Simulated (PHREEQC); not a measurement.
Predominance of Cu at 25 °C: total Cu 3e-05 mol/kgw, in an inert sodium salt; pH is set by adding NaOH or an inert acid, and the ionic strength runs from 0.10 to 0.24 mol/kgw over the map. No CO2 enters from the air. The second axis is pe, inside the stability field of water, with full redox equilibrium. Solids allowed: Tenorite, CuMetal, Cuprite. Others were left out.  Each point names the form that holds most of the Cu.

The numbers come from PHREEQC with the ion-association model, wateq4f.dat.

### Question
At pe = 6, how does the predominant form change with pH (grid from 1 to 13, step 1)?

### Answer
Cu+2 at pH 1 to 6; Tenorite (solid) at pH 7 to 13.

### Question
At pe = 8, how does the predominant form change with pH (grid from 1 to 12, step 1)?

### Answer
Cu+2 at pH 1 to 6; Tenorite (solid) at pH 7 to 12.

Phases and species missing from the database can't appear, and slow reactions may keep a real system off this map.
